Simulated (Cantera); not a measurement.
Predominance diagram of Fe at 652 °C against the partial pressures of O₂ and S₂ (log10, bar). Source: NASA polynomial tables (part measured, part estimated), evaluated in Cantera. Candidates: Fe(α), FeO(s), FeS(s), FeSO₄(s), FeS₂(s), Fe₂O₃(s), Fe₂(SO₄)₃(s), Fe₃O₄(s). Only these pure phases compete in this equilibrium. FeO, FeS: taken at fixed stoichiometry.

Question: Which phase is stable at these pairs, and which metal-bearing vapour leads over it? (-26.1, -5.8); (-28.5, -2.3); (-11.3, -10.5); (-16.2, -9.3); (-16.2, -3.5); (-13.8, -5.8); (-28.5, -4.7)

Answer: 
```csv
log p(O₂),log p(S₂),phase,chief vapour,log p (bar)
-26.1,-5.8,FeS(s),Fe,-18.4
-28.5,-2.3,FeS(s),Fe,-20.2
-11.3,-10.5,Fe₂O₃(s),FeO,-22.1
-16.2,-9.3,Fe₃O₄(s),Fe,-20.1
-16.2,-3.5,Fe₃O₄(s),Fe,-20.1
-13.8,-5.8,Fe₃O₄(s),FeO,-21.6
-28.5,-4.7,FeS(s),Fe,-19.0
```
